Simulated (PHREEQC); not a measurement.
Part of a PHREEQC output (ion-association model with the Debye-Hückel limiting law, phreeqc.dat) (species under 1e-09 mol/kgw left out):

```
Initial solution 1.

-----------------------------Solution composition------------------------------

	Elements           Molality       Moles

	C(4)              9.400e-02   9.400e-02
	Cl                1.400e-02   1.400e-02
	Li                1.400e-02   1.400e-02
	Na                1.200e-01   1.200e-01

----------------------------Description of solution----------------------------

                                       pH  =   9.197      Charge balance
                                       pe  =   4.000
    Specific Conductance (µS/cm,  26°C)  = 10349
                        Density (g/cm³)  =   1.00406
                               Volume (L)  =   1.00498
                        Activity of water  =   0.996
                 Ionic strength (mol/kgw)  =   1.444e-01
                       Mass of water (kg)  =   1.000e+00
                 Total alkalinity (eq/kg)  =   1.200e-01
                       Total CO2 (mol/kg)  =   9.400e-02
                       Temperature (°C)  =  26.00
                  Electrical balance (eq)  =  -5.752e-14
 Percent error, 100*(Cat-|An|)/(Cat+|An|)  =  -0.00
                               Iterations  =   7
                                  Total H  = 1.110804e+02
                                  Total O  = 5.578818e+01

----------------------------Distribution of species----------------------------

                                               Log       Log       Log    mole V
   Species          Molality    Activity  Molality  Activity     Gamma  cm³/mol

   OH-             2.678e-05   1.713e-05    -4.572    -4.766    -0.194     -3.58
   H2O             5.551e+01   9.960e-01     1.744    -0.002     0.000     18.07
C(4)          9.400e-02
   HCO3-           6.622e-02   4.235e-02    -1.179    -1.373    -0.194     25.41
   CO3-2           1.908e-02   3.190e-03    -1.719    -2.496    -0.777     -3.81
   NaCO3-          6.956e-03   4.449e-03    -2.158    -2.352    -0.194      0.07
   NaHCO3          1.686e-03   1.686e-03    -2.773    -2.773     0.000      1.80
   CO2             5.997e-05   5.997e-05    -4.222    -4.222     0.000     34.48
Cl            1.400e-02
   Cl-             1.400e-02   8.953e-03    -1.854    -2.048    -0.194     18.43
Li            1.400e-02
   Li+             1.400e-02   8.953e-03    -1.854    -2.048    -0.194     -1.11
Na            1.200e-01
   Na+             1.114e-01   7.121e-02    -0.953    -1.147    -0.194     -0.96
   NaCO3-          6.956e-03   4.449e-03    -2.158    -2.352    -0.194      0.07
   NaHCO3          1.686e-03   1.686e-03    -2.773    -2.773     0.000      1.80

------------------------------Saturation indices-------------------------------

  Phase               SI** log IAP   log K(299 K,   1 atm)

  CO2(g)           -2.74     -4.22   -1.48  CO2
  H2(g)           -26.45    -29.55   -3.10  H2
  H2O(g)           -1.48     -0.00    1.48  H2O
  Halite           -4.77     -3.20    1.57  NaCl
  O2(g)           -30.06    -32.96   -2.90  O2

**For a gas, SI = log10(fugacity). Fugacity = pressure * phi / 1 atm.
  For ideal gases, phi = 1.
```

### Question
What share of the Na does its main species hold, and what mean charge does dissolved Na carry?

### Answer
Na+ holds 93 % of the Na; over all its species the charge per Na is 0.87.

No solid was allowed to form. Species that the database lacks are ignored. Rows of some solids may be left out of the saturation table. The pe isn't typed and stays at its default of 4, so the indices of metals, sulfur and redox gases mean little.
